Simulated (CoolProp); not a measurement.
A simple Rankine cycle with R1234yf: condensing at 300.15 K, boiler at 2.38 MPa, turbine inlet 352.4 K, turbine efficiency 0.75, pump efficiency 0.7, no recuperator. Each further row changes one setting.

Model: reference Helmholtz-energy equation of state, Lemmon 2022, in CoolProp.

| case | thermal efficiency (%) | net work (kJ/kg) | heat in (kJ/kg) | turbine exit temperature (K) | volume ratio over the turbine |
|---|---|---|---|---|---|
| as stated | ? | 13.1 | 165 | 307.7 | 4.12 |
| turbine inlet 372.4 K | 8.2 | 16.1 | 195 | ? | 3.70 |
| condensing temperature 292.15 K | ? | 16.1 | 176 | 301.6 | 5.23 |
| boiler pressure 1.67 MPa | 6.2 | 11.4 | 183 | 326.8 | 2.48 |
| turbine efficiency 0.65 | 6.7 | ? | 165 | 309.6 | 4.17 |

Q: Fill in the missing entries.

A: 
- as stated, thermal efficiency (%): 8.0
- turbine inlet 372.4 K, turbine exit temperature (K): 334.1
- condensing temperature 292.15 K, thermal efficiency (%): 9.2
- turbine efficiency 0.65, net work (kJ/kg): 11.1
